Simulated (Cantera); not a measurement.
Cantera with NASA thermochemical tables; ideal gases at 1 bar, condensed phases pure. Values are per mole of reaction as written; species without (g) are pure solids or liquids, kept so even where they would boil at 1 bar. TiC: taken at fixed stoichiometry.

3 TiC + 3 CCl4(g) + 3 C2H4(g) → 3 TiCl4(g) + 2 C6H6(g)

```csv
T (K),ΔH° (kJ),ΔS° (J/K),ΔG° (kJ),log10 K
1098,-1456.0,-85.3,-1362.3,64.81
1298,-1457.3,-86.4,-1345.2,54.13
1498,___,___,___,___
1698,-1460.6,-88.5,-1310.2,40.30
1898,-1463.0,-89.9,-1292.4,35.57
2098,___,___,___,___
2298,-1470.6,-93.5,-1255.7,28.54
2498,-1476.0,-95.8,-1236.8,25.86
2698,-1482.6,-98.3,-1217.4,23.57
2898,-1490.4,-101.1,-1197.5,21.58
```

What belongs in the gaps?


- 1498, ΔH° (kJ): -1458.7
- 1498, ΔS° (J/K): -87.4
- 1498, ΔG° (kJ): -1327.8
- 1498, log10 K: 46.30
- 2098, ΔH° (kJ): -1466.3
- 2098, ΔS° (J/K): -91.6
- 2098, ΔG° (kJ): -1274.2
- 2098, log10 K: 31.72
